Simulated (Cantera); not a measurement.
# Reactions in the system H-Hg-N-O

Source: NASA polynomial tables (part measured, part estimated), evaluated in Cantera. Values are per mole of reaction as written; species without (g) are pure solids or liquids, kept so even where they would boil at 1 bar.

NH3(g) + 4 HgO ⇌ 4 Hg + 3 OH(g) + NO(g)

```csv
T (K),ΔH° (kJ),ΔS° (J/K),ΔG° (kJ),log10 K
398,619.2,594.6,382.5,-50.20
448,618.8,593.7,352.8,-41.14
498,618.0,592.0,323.2,-33.90
548,616.8,589.7,293.6,-27.99
598,615.2,587.0,264.2,-23.08
648,613.5,584.1,234.9,-18.94
698,611.4,581.1,205.8,-15.40
748,609.2,578.1,176.8,-12.35
798,606.9,575.0,148.0,-9.69
```
